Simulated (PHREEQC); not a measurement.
PHREEQC input (ion-association model, phreeqc.dat):

```
SOLUTION 1
  temp 45
  units mol/kgw
  pH 7 charge
  P 0.12
  S(6) 0.0081
  Na 0.0162
END
```

Output (species under 1e-12 mol/kgw left out):

```
Initial solution 1.

-----------------------------Solution composition------------------------------

	Elements           Molality       Moles

	Na                1.620e-02   1.620e-02
	P                 1.200e-01   1.200e-01
	S(6)              8.100e-03   8.100e-03

----------------------------Description of solution----------------------------

                                       pH  =   1.687      Charge balance
                                       pe  =   4.000
    Specific Conductance (µS/cm,  45°C)  = 14071
                        Density (g/cm³)  =   0.99746
                               Volume (L)  =   1.01549
                        Activity of water  =   0.997
                 Ionic strength (mol/kgw)  =   4.292e-02
                       Mass of water (kg)  =   1.000e+00
                 Total alkalinity (eq/kg)  =  -1.200e-01
                       Temperature (°C)  =  45.00
                  Electrical balance (eq)  =   1.744e-10
 Percent error, 100*(Cat-|An|)/(Cat+|An|)  =   0.00
                               Iterations  =  11
                                  Total H  = 1.113724e+02
                                  Total O  = 5.601862e+01

----------------------------Distribution of species----------------------------

                                               Log       Log       Log    mole V
   Species          Molality    Activity  Molality  Activity     Gamma  cm³/mol

   H+              2.401e-02   2.054e-02    -1.620    -1.687    -0.068      0.00
   OH-             2.400e-12   1.958e-12   -11.620   -11.708    -0.088     -3.53
   H2O             5.551e+01   9.971e-01     1.744    -0.001     0.000     18.19
Na            1.620e-02
   Na+             1.608e-02   1.331e-02    -1.794    -1.876    -0.082     -0.43
   NaSO4-          1.201e-04   9.989e-05    -3.921    -4.000    -0.080     14.36
   NaHPO4-         2.540e-09   2.113e-09    -8.595    -8.675    -0.080     36.95
P             1.200e-01
   H3PO4           9.084e-02   9.174e-02    -1.042    -1.037     0.004     48.25
   H2PO4-          2.916e-02   2.426e-02    -1.535    -1.615    -0.080     32.94
   HPO4-2          1.727e-07   8.143e-08    -6.763    -7.089    -0.326      6.56
   NaHPO4-         2.540e-09   2.113e-09    -8.595    -8.675    -0.080     36.95
S(6)          8.100e-03
   HSO4-           5.150e-03   4.244e-03    -2.288    -2.372    -0.084     41.35
   SO4-2           2.830e-03   1.330e-03    -2.548    -2.876    -0.328     16.76
   NaSO4-          1.201e-04   9.989e-05    -3.921    -4.000    -0.080     14.36

------------------------------Saturation indices-------------------------------

  Phase               SI** log IAP   log K(318 K,   1 atm)

  H2(g)           -11.47    -14.61   -3.13  H2
  H2O(g)           -1.03     -0.00    1.03  H2O
  O2(g)           -54.11    -57.12   -3.01  O2

**For a gas, SI = log10(fugacity). Fugacity = pressure * phi / 1 atm.
  For ideal gases, phi = 1.
```

This is a speciation only: nothing precipitates in the calculation. At this temperature some constants are extrapolated from 25 °C, and those without enthalpy data are left unchanged. Rows of some solids may be left out of the saturation table. The pe isn't typed and stays at its default of 4, so the indices of metals, sulfur and redox gases mean little. Solids whose constants lack an enthalpy keep their 25 °C log K in the table.
